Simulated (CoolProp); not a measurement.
A single-stage vapour-compression cycle with the fluid: evaporating at 274.15 K (dew point), condensing at 302.15 K (bubble point), superheat 2 K, subcooling 0 K, compressor efficiency 0.9, no pressure losses. The same conditions are run with several fluids, on thermodynamics alone (safety and materials aside).

Values from CoolProp's reference Helmholtz-energy equation of state of each fluid (1-butene: Lemmon 2005; R143a: Lemmon and Jacobsen 2000; R1234ze(E): Thol 2016; neopentane: Lemmon 2006; R507A: Lemmon 2003; R123: Younglove 1994). Blends and air are pseudo-pure fits.

```tsv
fluid	cooling COP	pressure ratio	discharge temperature (K)	refrigerating effect (kJ/kg)	volumetric capacity (kJ/m³)
1-butene	7.92	2.51	(withheld)	(withheld)	1120
R143a	7.21	2.19	(withheld)	145	4020
R1234ze(E)	7.64	2.50	304.9	147	1770
neopentane	(withheld)	2.64	302.2	262	(withheld)
R507A	7.10	2.21	308.6	(withheld)	4020
R123	8.02	3.09	307.3	(withheld)	358
```

Q: Some entries are withheld; supply them.

A: 
- 1-butene, discharge temperature (K): 308.0
- 1-butene, refrigerating effect (kJ/kg): 325
- R143a, discharge temperature (K): 310.0
- neopentane, cooling COP: 7.78
- neopentane, volumetric capacity (kJ/m³): 629
- R507A, refrigerating effect (kJ/kg): 122
- R123, refrigerating effect (kJ/kg): 154

The compression ends wet for: neopentane.
